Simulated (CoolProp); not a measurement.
Saturation properties of CF3OCH3 (HFE-143m) (Tc = 104.8 °C, pc = 3.645 MPa, ω = 0.289).

Computed with CoolProp (reference Helmholtz-energy equation of state, Akasaka 2012).

| T (°C) | p (MPa) | liquid cp (kJ/(kg K)) | vapour Z |
|---|---|---|---|
| -9.55 | 0.1803 | [?] | 0.9272 |
| -1.15 | 0.2463 | 1.393 | [?] |
| 7.25 | 0.3296 | 1.415 | [?] |
| 15.65 | 0.4327 | 1.441 | 0.8708 |
| 24.15 | 0.5602 | 1.471 | 0.8470 |
| 32.55 | 0.7120 | 1.506 | 0.8208 |
| 40.95 | [?] | 1.548 | 0.7918 |
| 49.35 | 1.106 | 1.599 | 0.7596 |
| 57.85 | [?] | [?] | 0.7234 |
| 66.25 | 1.647 | 1.756 | 0.6833 |
| 74.65 | 1.980 | 1.887 | 0.6377 |
| 83.05 | 2.363 | [?] | [?] |

What belongs in the gaps?


- -9.55, liquid cp (kJ/(kg K)): 1.373
- -1.15, vapour Z: 0.9107
- 7.25, vapour Z: 0.8919
- 40.95, p (MPa): 0.8928
- 57.85, p (MPa): 1.358
- 57.85, liquid cp (kJ/(kg K)): 1.666
- 83.05, liquid cp (kJ/(kg K)): 2.103
- 83.05, vapour Z: 0.5845

It boils at -23.6 °C under 1 atm.
